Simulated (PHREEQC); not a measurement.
PHREEQC input (ion-association model, phreeqc.dat):

```
SOLUTION 1
  temp 25
  pressure 500
  units mol/kgw
  pH 7 charge
  N(-3) 0.18
  Si 0.00069
  Na 0.00138
  C(4) 1 CO2(g) 0
END
```

Output:

```
Initial solution 1.

-----------------------------Solution composition------------------------------

	Elements           Molality       Moles

	C(4)              1.965e-01   1.965e-01  Equilibrium with CO2(g)
	N(-3)             1.800e-01   1.800e-01
	Na                1.380e-03   1.380e-03
	Si                6.900e-04   6.900e-04

----------------------------Description of solution----------------------------

                                       pH  =   7.032      Charge balance
                                       pe  =   4.000
    Specific Conductance (µS/cm,  25°C)  = 17179
                        Density (g/cm³)  =   1.02503
                               Volume (L)  =   0.99028
                        Activity of water  =   0.994
                 Ionic strength (mol/kgw)  =   1.810e-01
                       Mass of water (kg)  =   1.000e+00
                 Total alkalinity (eq/kg)  =   1.814e-01
                       Total CO2 (mol/kg)  =   1.965e-01
                       Temperature (°C)  =  25.00
                           Pressure (atm)  = 500.00
                  Electrical balance (eq)  =   4.430e-16
 Percent error, 100*(Cat-|An|)/(Cat+|An|)  =   0.00
                               Iterations  =   6
                                  Total H  = 1.119146e+02
                                  Total O  = 5.608243e+01

----------------------------Distribution of species----------------------------

                                               Log       Log       Log    mole V
   Species          Molality    Activity  Molality  Activity     Gamma  cm³/mol

   OH-             2.243e-07   1.616e-07    -6.649    -6.792    -0.142     -1.97
   H+              1.153e-07   9.292e-08    -6.938    -7.032    -0.094      0.00
   H2O             5.551e+01   9.936e-01     1.744    -0.003     0.000     17.68
C(4)          1.965e-01
   HCO3-           1.799e-01   1.362e-01    -0.745    -0.866    -0.121     25.86
   CO2             1.616e-02   1.685e-02    -1.792    -1.774     0.018     34.20
   CO3-2           3.533e-04   1.161e-04    -3.452    -3.935    -0.483      0.16
   NaHCO3          1.158e-04   1.207e-04    -3.936    -3.918     0.018      1.80
   (CO2)2          4.996e-06   5.208e-06    -5.301    -5.283     0.018     68.40
   NaCO3-          2.526e-06   1.909e-06    -5.598    -5.719    -0.122      4.52
H(0)          6.570e-26
   H2              3.285e-26   3.425e-26   -25.483   -25.465     0.018     28.40
N(-3)         1.800e-01
   NH4+            1.794e-01   1.249e-01    -0.746    -0.903    -0.157     18.98
   NH3             6.478e-04   6.753e-04    -3.189    -3.170     0.018     25.16
Na            1.380e-03
   Na+             1.262e-03   9.567e-04    -2.899    -3.019    -0.120      0.40
   NaHCO3          1.158e-04   1.207e-04    -3.936    -3.918     0.018      1.80
   NaCO3-          2.526e-06   1.909e-06    -5.598    -5.719    -0.122      4.52
   NaOH            1.436e-20   1.497e-20   -19.843   -19.825     0.018     (0)
O(0)          0.000e+00
   O2              0.000e+00   0.000e+00   -41.926   -41.908     0.018     29.76
Si            6.900e-04
   H4SiO4          6.875e-04   7.168e-04    -3.163    -3.145     0.018     52.68
   H3SiO4-         2.496e-06   1.825e-06    -5.603    -5.739    -0.136     29.49
   H2SiO4-2        7.419e-12   2.438e-12   -11.130   -11.613    -0.483     (0)

------------------------------Saturation indices-------------------------------

  Phase               SI** log IAP   log K(298 K, 500 atm)

  Chalcedony        0.36     -3.14   -3.50  SiO2
  CO2(g)           -0.00     -1.77   -1.77  CO2	 Pressure   1.0 atm, phi 0.994
  H2(g)           -22.11    -25.47   -3.35  H2
  H2O(g)           -1.35     -0.00    1.35  H2O
  NH3(g)           -4.74     -3.17    1.57  NH3
  O2(g)           -38.75    -41.91   -3.16  O2
  Quartz            0.79     -3.14   -3.93  SiO2
  SiO2(a)          -0.27     -3.14   -2.87  SiO2

**For a gas, SI = log10(fugacity). Fugacity = pressure * phi / 1 atm.
  For ideal gases, phi = 1.
```

This is a speciation only: nothing precipitates in the calculation. The solution is supersaturated, for example in Quartz (slow to form), Chalcedony (slow to form), so a real one may precipitate; this is no full list. Complexes and solids missing from the database can't appear. Under pressure, the constants of complexes without a molar volume in the database are unreliable. Carbamate, which ammonia and carbonate form, is missing from the database. Rows of some solids may be left out of the saturation table. The pe isn't typed and stays at its default of 4, so the indices of metals, sulfur and redox gases mean little. Solids without a molar volume get a wrong pressure term in the table.
